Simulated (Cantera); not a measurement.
An adiabatic, constant-volume homogeneous reactor starts with C₂H₄ : O₂ : N₂ = 1 : 4.35 : 16.3 (molar parts), at 1025 K and 12.0 bar.

Model: GRI-Mech 3.0 (53 species, 325 reactions), integrated in Cantera. GRI-Mech 3.0 was tuned for natural gas; its chemistry of ethylene as a main component is partial and can be far from experiment. The pressure lies above the range GRI-Mech 3.0 was tuned for (to about 10 atm).

Task: Predict: time of steepest temperature rise; temperature at 0.100 s; equilibrium temperature; x(O₂) at 0.100 s; x(H₂O) at 0.100 s; x(HO₂) at 0.100 s.

Result: 
| Property | Value |
|---|---|
| time of steepest temperature rise | 44.7 ms |
| temperature at 0.100 s | 2792 K |
| equilibrium temperature | 2792 K |
| x(O₂) at 0.100 s | 0.0547 (gas-phase equilibrium 0.0547) |
| x(H₂O) at 0.100 s | 0.0854 (gas-phase equilibrium 0.0854) |
| x(HO₂) at 0.100 s | 2.28e-5 (gas-phase equilibrium 2.28e-5) |
